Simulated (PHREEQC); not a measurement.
PHREEQC input (ion-association model, phreeqc.dat):

```
SOLUTION 1
  temp 25
  units mmol/kgw
  pH 7 charge
END
USE solution 1
INCREMENTAL_REACTIONS true
KINETICS 1
  Quartz
    -formula SiO2
    -m0 0.014
    -parms 11 1
  -steps 10000 5800 9300 14700 23300 36900 58000 93000 147000 233000 369000 580000 930000 1.47e+06 2.33e+06 3.69e+06
  -cvode true
EQUILIBRIUM_PHASES 1
  CO2(g) -1.5 10
  O2(g) -0.68 10
SELECTED_OUTPUT 1
  -reset false
  -pH true
  -pe true
  -ionic_strength true
  -water true
  -kinetic_reactants Quartz
  -totals C Si C(-4) C(4)
  -molalities H+ H4SiO4 CO3-2 OH- O2 HCO3- CO2 (CO2)2 H3SiO4- H2SiO4-2
  -saturation_indices Quartz Chalcedony
PRINT
  -reset false
END
```

Selected output (columns that matter, 16 of 16 rows; time (s) added in front):

```
time (s)	Si	m_H4SiO4	si_Quartz	si_Chalcedony	dk_Quartz
10000	3.1294e-11	3.1293e-11	-6.5241	-6.9532	-3.1294e-11
15800	4.9444e-11	4.9444e-11	-6.3255	-6.7545	-1.815e-11
25100	7.8547e-11	7.8547e-11	-6.1244	-6.5535	-2.9103e-11
39800	1.2455e-10	1.2455e-10	-5.9242	-6.3533	-4.6002e-11
63100	1.9746e-10	1.9746e-10	-5.7241	-6.1532	-7.2914e-11
100000	3.1294e-10	3.1293e-10	-5.5241	-5.9532	-1.1547e-10
158000	4.9444e-10	4.9443e-10	-5.3255	-5.7545	-1.815e-10
251000	7.8547e-10	7.8546e-10	-5.1244	-5.5535	-2.9103e-10
398000	1.2455e-09	1.2455e-09	-4.9242	-5.3533	-4.6001e-10
631000	1.9746e-09	1.9746e-09	-4.7241	-5.1532	-7.2913e-10
1e+06	3.1293e-09	3.1293e-09	-4.5241	-4.9532	-1.1547e-09
1.58e+06	4.9442e-09	4.9442e-09	-4.3255	-4.7545	-1.8149e-09
2.51e+06	7.8543e-09	7.8543e-09	-4.1245	-4.5535	-2.9101e-09
3.98e+06	1.2454e-08	1.2454e-08	-3.9243	-4.3533	-4.5996e-09
6.31e+06	1.9744e-08	1.9744e-08	-3.7241	-4.1532	-7.2899e-09
1e+07	3.1287e-08	3.1287e-08	-3.5242	-3.9533	-1.1544e-08
```
